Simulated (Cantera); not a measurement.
## Ignition delay

Mixture: 5.14 % C2H4, 19.8 % O2, 75.1 % N2, equivalence ratio 0.78, at 750 Torr, adiabatic and at constant pressure. Ignition delay is the time to a rise of 400 K.

Model: GRI-Mech 3.0 (53 species, 325 reactions), integrated in Cantera. GRI-Mech 3.0 was tuned for natural gas; its chemistry of ethylene as a main component is partial and can be far from experiment.

| T0 (K) | delay (ms) |
|---|---|
| 1075 | 13.2 |
| 1150 | 1.34 |
| 1225 | 0.250 |
| 1300 | 0.110 |
| 1375 | 0.0655 |
| 1450 | 0.0442 |

The apparent activation energy between 1300 and 1450 K is 96 kJ/mol.
